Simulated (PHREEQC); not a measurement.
Part of a PHREEQC output (ion-association model, wateq4f.dat) (species under 1e-09 mol/kgw left out):

```
Initial solution 1.

-----------------------------Solution composition------------------------------

	Elements           Molality       Moles

	Cd                1.600e-03   1.600e-03
	I                 3.200e-03   3.200e-03

----------------------------Description of solution----------------------------

                                       pH  =   6.528      Charge balance
                                       pe  =   4.000
                        Activity of water  =   1.000
                 Ionic strength (mol/kgw)  =   4.001e-03
                       Mass of water (kg)  =   1.000e+00
                 Total alkalinity (eq/kg)  =  -1.333e-19
                       Temperature (°C)  =  25.00
                  Electrical balance (eq)  =  -1.163e-17
 Percent error, 100*(Cat-|An|)/(Cat+|An|)  =  -0.00
                               Iterations  =   4
                                  Total H  = 1.110124e+02
                                  Total O  = 5.550622e+01

----------------------------Distribution of species----------------------------

                                               Log       Log       Log    mole V
   Species          Molality    Activity  Molality  Activity     Gamma  cm³/mol

   H+              3.155e-07   2.964e-07    -6.501    -6.528    -0.027      0.00
   OH-             3.620e-08   3.378e-08    -7.441    -7.471    -0.030     (0)
   H2O             5.551e+01   9.999e-01     1.744    -0.000     0.000     18.07
Cd            1.600e-03
   Cd+2            1.212e-03   9.219e-04    -2.916    -3.035    -0.119     (0)
   CdI+            3.631e-04   3.391e-04    -3.440    -3.470    -0.030     (0)
   CdI2            2.430e-05   2.432e-05    -4.614    -4.614     0.000     (0)
   CdOH+           2.771e-07   2.587e-07    -6.557    -6.587    -0.030     (0)
   Cd2OH+3         2.163e-09   1.168e-09    -8.665    -8.932    -0.268     (0)
I             3.200e-03
   I-              2.788e-03   2.604e-03    -2.555    -2.584    -0.030     (0)
   CdI+            3.631e-04   3.391e-04    -3.440    -3.470    -0.030     (0)
   CdI2            2.430e-05   2.432e-05    -4.614    -4.614     0.000     (0)

------------------------------Saturation indices-------------------------------

  Phase               SI** log IAP   log K(298 K,   1 atm)

  Cd(gamma)       -24.63    -11.04   13.59  Cd
  Cd(OH)2          -3.63     10.02   13.65  Cd(OH)2
  Cd(OH)2(a)       -3.71     10.02   13.73  Cd(OH)2
  CdI2             -4.59     -8.20   -3.61  CdI2
  CdMetal         -24.53    -11.04   13.49  Cd
  H2(g)           -21.06    -24.21   -3.15  H2
  H2O(g)           -1.51     -0.00    1.51  H2O
  Monteponite      -3.75     10.02   13.77  CdO
  O2(g)           -41.08    -43.97   -2.89  O2

**For a gas, SI = log10(fugacity). Fugacity = pressure * phi / 1 atm.
  For ideal gases, phi = 1.
```

**Question.** What share of the I does its main species hold, and what mean charge does dissolved I carry?

**Answer.** I- holds 87 % of the I; over all its species the charge per I is -0.76.

This is a speciation only: nothing precipitates in the calculation. Rows of some solids may be left out of the saturation table. The pe isn't typed and stays at its default of 4, so the indices of metals, sulfur and redox gases mean little.
